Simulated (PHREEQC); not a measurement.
Model water analysis in mg/L, 25 °C, pH 3.16, pe 9.6:

```
constituent   mg/L
-----------  -----
Na            97.1
K             25.9
Ca             235
Mg            34.5
Cl             176
S(6) as SO4    746
Fe(3)          0.3
Si as SiO2    19.3
Ba           0.972
Br           0.937
Pb            1.48
```

Valence states are taken as typed.

Equilibrium calculation in PHREEQC: ion-association model, wateq4f.dat.

Each row changes one thing in this solution. This is a speciation only: nothing precipitates in the calculation.

```csv
case,ionic strength (mol/kgw),SO4-2 (mol/kgw),Mg+2 (mol/kgw),MgSO4 (mol/kgw),HSO4- (mol/kgw),KSO4- (mol/kgw),SI of Chalcedony (SiO2),SI of Anglesite (PbSO4)
as made,0.0275,0.00560,0.00102,0.000400,0.000238,1.36e-5,+0.06,-0.46
Ba from 0.972 to 0.486 mg/L,0.0275,0.00560,0.00102,0.000400,0.000238,1.36e-5,+0.06,-0.46
temperature from 25 to 70 °C at the same typed pH,0.0253,0.00478,0.000764,0.000657,0.000614,2.20e-5,-0.39,-0.76
Br from 0.937 to 1.87 mg/L,0.0275,0.00560,0.00102,0.000400,0.000238,1.36e-5,+0.06,-0.46
```

Complexes and solids missing from the database can't appear. Some of these states are supersaturated (in Barite, Hematite (slow to form), for instance). Away from 25 °C the constants follow the database's enthalpies or fits; those with neither stay at their 25 °C values.
